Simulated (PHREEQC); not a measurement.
Predominance of Fe at 25 °C: total Fe 0.0005 mol/kgw, P 0.00085, in an inert sodium salt; pH is set by adding NaOH or an inert acid, and the ionic strength runs from 0.014 to 0.15 mol/kgw over the map. No CO2 enters from the air. The second axis is pe, inside the stability field of water, with full redox equilibrium. The run lets Hematite, Vivianite, Strengite, Magnetite precipitate or redissolve, and no other solid.  Each point names the form that holds most of the Fe.

Computed with PHREEQC (ion-association model, wateq4f.dat).

Problem. Which form predominates at each of these points? (1) pH 12, pe -10 (Eh -0.59 V); (2) pH 1, pe 1 (Eh 0.06 V); (3) pH 1, pe 4 (Eh 0.24 V); (4) pH 4, pe 9 (Eh 0.53 V); (5) pH 13, pe -11 (Eh -0.65 V).

Solution. (1) Magnetite (solid); (2) Fe+2; (3) Fe+2; (4) Hematite (solid); (5) Magnetite (solid).

Phases and species missing from the database can't appear, and slow reactions may keep a real system off this map. H3PO4, which wateq4f.dat lacks, is added to it with the constant of phreeqc.dat. Solid Fe(OH)2 and iron metal are not in the database.
